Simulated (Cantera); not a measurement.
Source: NASA polynomial tables (part measured, part estimated), evaluated in Cantera. Values are per mole of reaction as written; species without (g) are pure solids or liquids, kept so even where they would boil at 1 bar. VN: taken at fixed stoichiometry.

3 VN + 9 OH(g) = 3 NH3(g) + 3 VO2(g) + O3(g), with ΔH° = -396.8 kJ and ΔS° = -153.0 J/K at 300 K.

**Question.** How far is the shortcut ΔG° ≈ ΔH°(300 K) − T·ΔS°(300 K) from the full temperature-dependent value at 1473, 1498, 1523, 1548, 1573, 1598, 1623, 1648, 1673, 1698 K?

**Answer.** 
```csv
T (K),shortcut (kJ),full (kJ),difference (kJ),difference in log10 K
1473,-171.4,-82.7,-88.7,3.14
1498,-167.6,-76.2,-91.4,3.19
1523,-163.8,-69.7,-94.1,3.23
1548,-159.9,-63.1,-96.8,3.27
1573,-156.1,-56.6,-99.6,3.31
1598,-152.3,-50.0,-102.3,3.34
1623,-148.5,-43.3,-105.1,3.38
1648,-144.6,-36.7,-107.9,3.42
1673,-140.8,-30.1,-110.7,3.46
1698,-137.0,-23.4,-113.6,3.49
```
The shortcut ignores the heat-capacity change of the reaction.
